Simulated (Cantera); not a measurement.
A Cantera script and what it prints.

```python
import numpy as np
import cantera as ct

gas_names = """
    C CF CF2 CF3 CF4 CH CHF3 CH2 CH2F2 CH3 CH3F CH4 C2 C2F2 C2F4 C2H C2HF C2H2,acetylene C2H2,vinylidene
    C2H3,vinyl C2H4 C2H5 C2H6 C3 C3H3,propargyl C3H4,allene C3H4,propyne C3H4,cyclo- C3H5,allyl
    C3H6,propylene C3H6,cyclo- C3H7,n-propyl C3H7,i-propyl C3H8 C4 C4H2 C4H4,1,3-cyclo- C4H6,butadiene
    C4H6,2-butyne C4H6,cyclo- C4H8,1-butene C4H8,cis2-buten C4H8,tr2-butene C4H8,isobutene C4H8,cyclo-
    C4H9,n-butyl C4H9,i-butyl C4H9,s-butyl C4H9,t-butyl C4H10,isobutane C4H10,n-butane C5 C5H6,1,3cyclo-
    C5H8,cyclo- C5H10,1-pentene C5H10,cyclo- C5H11,pentyl C5H11,t-pentyl C5H12,n-pentane C5H12,i-pentane
    CH3C(CH3)2CH3 C6H2 C6H5,phenyl C6H6 C6H10,cyclo- C6H12,1-hexene C6H12,cyclo- C6H13,n-hexyl
    C7H7,benzyl C7H8 C7H14,1-heptene C7H15,n-heptyl C7H16,n-heptane C8H8,styrene C8H10,ethylbenz
    C8H16,1-octene C8H17,n-octyl C8H18,isooctane C8H18,n-octane C9H19,n-nonyl C10H8,naphthale
    C10H21,n-decyl C12H9,o-bipheny C12H10,bipheny F F2 H HF H2 H2F2 H3F3 H4F4 H5F5 H6F6 H7F7 Si SiC SiC2
    SiC4H12 SiF SiF2 SiF3 SiF4 SiH SiHF3 SiH2 SiH2F2 SiH3 SiH3F SiH4 Si2 Si2C Si3
""".split()
cond_names = """
    C(gr) C6H6(L) C7H8(L) C8H18(L),n-octa Si(cr) Si(L) SiC(b)
""".split()


def load(file, names, dense=False):
    # The tables refer to 1 bar. Condensed volumes are neglected.
    table = {s.name: s for s in ct.Species.list_from_file(file)}
    out = []
    for n in names:
        d = dict(table[n].input_data)
        d["thermo"] = dict(d["thermo"], **{"reference-pressure": 1e5})
        if dense:
            d["equation-of-state"] = {"model": "constant-volume", "density": "1e6 g/cm^3"}
        out.append(ct.Species.from_dict(d))
    return out


gas = ct.Solution(thermo="ideal-gas", species=load("nasa_gas.yaml", gas_names))
cond = {s.name: ct.Solution(thermo="fixed-stoichiometry", species=[s], name=s.name)
        for s in load("nasa_condensed.yaml", cond_names, dense=True)}
atoms = {
    'SiF4': {'Si': 1, 'F': 4},
    'C3H8': {'C': 3, 'H': 8},
    'H2': {'H': 2},
}
top_T = {'C(gr)': 4500, 'SiC(b)': 3050}  # K; cautious upper limits of use, not melting points


def equilibrate(T, P, feed):
    n = {}
    for name, mol in feed.items():
        for a, k in atoms[name].items():
            n[a] = n.get(a, 0.0) + k * mol
    gas.TPX = T, P, n
    mass = sum(n.values()) * gas.mean_molecular_weight
    gas.equilibrate("TP")
    valid = [c for c in cond.values() if c.min_temp <= T <= top_T.get(c.name, c.max_temp)]
    mix = ct.Mixture([(gas, mass / gas.mean_molecular_weight)] + [(c, 0.0) for c in valid])
    mix.T, mix.P = T, P
    mix.equilibrate("TP", solver="vcs", rtol=1e-11, max_steps=5000)
    return mix


results = []
T = 998.15  # K
P = 1000  # Pa
for m in [0.033, 0.097, 0.16, 0.22, 0.29, 0.35, 0.41, 0.48, 0.54, 0.61]:
    feed = {'SiF4': 1, 'C3H8': m, 'H2': 150}  # mol
    mix = equilibrate(T, P, feed)
    results.append((T, P, feed, dict(zip(mix.species_names, mix.species_moles))))
    x = sorted(zip(gas.X, gas.species_names), reverse=True)
    print(f"T = {T:g} K  P = {P:g} Pa  n(C3H8) = {m:g} mol  gas = {mix.phase_moles(0):.4g} mol")
    print("   x: " + "  ".join(f"{s} {v:.3e}" for v, s in x if v > 0.001))
    print("   condensed (mol): " + ("  ".join(f"{mix.phase(i).name} {mix.phase_moles(i):.4g}"
          for i in range(1, mix.n_phases) if mix.phase_moles(i) > 1e-12) or "none"))
```

Output:

```
T = 998.15 K  P = 1000 Pa  n(C3H8) = 0.033 mol  gas = 151 mol
   x: H2 9.926e-01  SiF4 6.501e-03
   condensed (mol): none
T = 998.15 K  P = 1000 Pa  n(C3H8) = 0.097 mol  gas = 151.2 mol
   x: H2 9.923e-01  SiF4 6.497e-03
   condensed (mol): C(gr) 0.1451  SiC(b) 0.0008599
T = 998.15 K  P = 1000 Pa  n(C3H8) = 0.16 mol  gas = 151.5 mol
   x: H2 9.923e-01  SiF4 6.486e-03
   condensed (mol): C(gr) 0.3338  SiC(b) 0.0008644
T = 998.15 K  P = 1000 Pa  n(C3H8) = 0.22 mol  gas = 151.7 mol
   x: H2 9.923e-01  SiF4 6.476e-03
   condensed (mol): C(gr) 0.5136  SiC(b) 0.0008687
T = 998.15 K  P = 1000 Pa  n(C3H8) = 0.29 mol  gas = 152 mol
   x: H2 9.923e-01  SiF4 6.464e-03
   condensed (mol): C(gr) 0.7233  SiC(b) 0.0008738
T = 998.15 K  P = 1000 Pa  n(C3H8) = 0.35 mol  gas = 152.3 mol
   x: H2 9.923e-01  SiF4 6.454e-03
   condensed (mol): C(gr) 0.9031  SiC(b) 0.0008781
T = 998.15 K  P = 1000 Pa  n(C3H8) = 0.41 mol  gas = 152.5 mol
   x: H2 9.924e-01  SiF4 6.444e-03
   condensed (mol): C(gr) 1.083  SiC(b) 0.0008824
T = 998.15 K  P = 1000 Pa  n(C3H8) = 0.48 mol  gas = 152.8 mol
   x: H2 9.924e-01  SiF4 6.432e-03
   condensed (mol): C(gr) 1.293  SiC(b) 0.0008874
T = 998.15 K  P = 1000 Pa  n(C3H8) = 0.54 mol  gas = 153 mol
   x: H2 9.924e-01  SiF4 6.421e-03
   condensed (mol): C(gr) 1.472  SiC(b) 0.0008917
T = 998.15 K  P = 1000 Pa  n(C3H8) = 0.61 mol  gas = 153.3 mol
   x: H2 9.924e-01  SiF4 6.410e-03
   condensed (mol): C(gr) 1.682  SiC(b) 0.0008967
```

Method: chemical equilibrium by Gibbs-energy minimisation in Cantera with the NASA 1993 tables (ideal gas, pure condensed phases).
